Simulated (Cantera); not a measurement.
Source: NASA polynomial tables (part measured, part estimated), evaluated in Cantera. Values are per mole of reaction as written; species without (g) are pure solids or liquids, kept so even where they would boil at 1 bar. TiO, VO: taken at fixed stoichiometry.

2 Ti + O2(g) → 2 TiO

```json
[
 {"T (K)": "498", "ΔH° (kJ)": "___", "ΔS° (J/K)": "___", "ΔG° (kJ)": "___", "log10 K": "___"},
 {"T (K)": "523", "ΔH° (kJ)": "___", "ΔS° (J/K)": "___", "ΔG° (kJ)": "___", "log10 K": "___"},
 {"T (K)": "548", "ΔH° (kJ)": "___", "ΔS° (J/K)": "___", "ΔG° (kJ)": "___", "log10 K": "___"},
 {"T (K)": "573", "ΔH° (kJ)": "-1083.3", "ΔS° (J/K)": "-192.5", "ΔG° (kJ)": "-973.0", "log10 K": "88.69"},
 {"T (K)": "598", "ΔH° (kJ)": "___", "ΔS° (J/K)": "___", "ΔG° (kJ)": "___", "log10 K": "___"}
]
```

Question: Fill in the missing entries.

Answer: 
- 498, ΔH° (kJ): -1084.1
- 498, ΔS° (J/K): -194.1
- 498, ΔG° (kJ): -987.5
- 498, log10 K: 103.57
- 523, ΔH° (kJ): -1083.9
- 523, ΔS° (J/K): -193.6
- 523, ΔG° (kJ): -982.6
- 523, log10 K: 98.14
- 548, ΔH° (kJ): -1083.6
- 548, ΔS° (J/K): -193.0
- 548, ΔG° (kJ): -977.8
- 548, log10 K: 93.20
- 598, ΔH° (kJ): -1083.0
- 598, ΔS° (J/K): -192.0
- 598, ΔG° (kJ): -968.2
- 598, log10 K: 84.57
